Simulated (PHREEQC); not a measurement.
PHREEQC input (ion-association model, wateq4f.dat):

```
SOLUTION 1
  temp 25
  units mol/kgw
  pH 7 charge
  Cl 0.29
  Rb 0.29
  N(5) 0.00108
  Mn(2) 0.00054
  Si 0.00057
  Na 0.00114
END
```

Output (species under 1e-08 mol/kgw left out):

```
Initial solution 1.

-----------------------------Solution composition------------------------------

	Elements           Molality       Moles

	Cl                2.900e-01   2.900e-01
	Mn(2)             5.400e-04   5.400e-04
	N(5)              1.080e-03   1.080e-03
	Na                1.140e-03   1.140e-03
	Rb                2.900e-01   2.900e-01
	Si                5.700e-04   5.700e-04

----------------------------Description of solution----------------------------

                                       pH  =  10.545      Charge balance
                                       pe  =   4.000
                        Activity of water  =   0.990
                 Ionic strength (mol/kgw)  =   2.923e-01
                       Mass of water (kg)  =   1.000e+00
                 Total alkalinity (eq/kg)  =   1.140e-03
                       Temperature (°C)  =  25.00
                  Electrical balance (eq)  =  -1.110e-16
 Percent error, 100*(Cat-|An|)/(Cat+|An|)  =  -0.00
                               Iterations  =   7
                                  Total H  = 1.110148e+02
                                  Total O  = 5.551237e+01

----------------------------Distribution of species----------------------------

                                               Log       Log       Log    mole V
   Species          Molality    Activity  Molality  Activity     Gamma  cm³/mol

   OH-             5.145e-04   3.478e-04    -3.289    -3.459    -0.170     (0)
   H2O             5.551e+01   9.901e-01     1.744    -0.004     0.000     18.07
Cl            2.900e-01
   Cl-             2.899e-01   1.980e-01    -0.538    -0.703    -0.166     (0)
   MnCl+           1.038e-04   7.419e-05    -3.984    -4.130    -0.146     (0)
   MnCl2           5.993e-06   6.410e-06    -5.222    -5.193     0.029     (0)
   MnCl3-          4.892e-07   3.495e-07    -6.311    -6.457    -0.146     (0)
Mn(2)         5.400e-04
   Mn+2            3.146e-04   9.199e-05    -3.502    -4.036    -0.534     (0)
   MnOH+           1.150e-04   8.216e-05    -3.939    -4.085    -0.146     (0)
   MnCl+           1.038e-04   7.419e-05    -3.984    -4.130    -0.146     (0)
   MnCl2           5.993e-06   6.410e-06    -5.222    -5.193     0.029     (0)
   MnCl3-          4.892e-07   3.495e-07    -6.311    -6.457    -0.146     (0)
   Mn(OH)3-        8.561e-08   6.116e-08    -7.067    -7.214    -0.146     (0)
N(5)          1.080e-03
   NO3-            1.080e-03   7.137e-04    -2.967    -3.146    -0.180     (0)
Na            1.140e-03
   Na+             1.140e-03   8.272e-04    -2.943    -3.082    -0.139     (0)
Rb            2.900e-01
   Rb+             2.900e-01   2.129e-01    -0.538    -0.672    -0.134     (0)
Si            5.700e-04
   H3SiO4-         5.041e-04   3.478e-04    -3.297    -3.459    -0.161     (0)
   H4SiO4          6.284e-05   6.721e-05    -4.202    -4.173     0.029     (0)
   H2SiO4-2        3.036e-06   8.303e-07    -5.518    -6.081    -0.563     (0)

------------------------------Saturation indices-------------------------------

  Phase               SI** log IAP   log K(298 K,   1 atm)

  Birnessite        2.54     46.14   43.60  MnO2
  Chalcedony       -0.61     -4.16   -3.55  SiO2
  Cristobalite     -0.58     -4.16   -3.59  SiO2
  H2(g)           -29.09    -32.24   -3.15  H2
  H2O(g)           -1.51     -0.00    1.51  H2O
  Halite           -5.37     -3.79    1.58  NaCl
  Hausmannite      19.21     80.24   61.03  Mn3O4
  Manganite         6.25     31.59   25.34  MnOOH
  MnCl2:4H2O       -8.17     -5.46    2.71  MnCl2:4H2O
  Nsutite           3.57     46.14   42.56  MnO2
  O2(g)           -25.02    -27.91   -2.89  O2
  Pyrochroite       1.85     17.05   15.20  Mn(OH)2
  Pyrolusite        4.76     46.14   41.38  MnO2
  Quartz           -0.18     -4.16   -3.98  SiO2
  Silicagel        -1.15     -4.16   -3.02  SiO2
  SiO2(a)          -1.45     -4.16   -2.71  SiO2

**For a gas, SI = log10(fugacity). Fugacity = pressure * phi / 1 atm.
  For ideal gases, phi = 1.
```

This is a speciation only: nothing precipitates in the calculation. Examples of supersaturated solids here: Pyrochroite. Others may be too. Rows of some solids may be left out of the saturation table. The pe isn't typed and stays at its default of 4, so the indices of metals, sulfur and redox gases mean little.
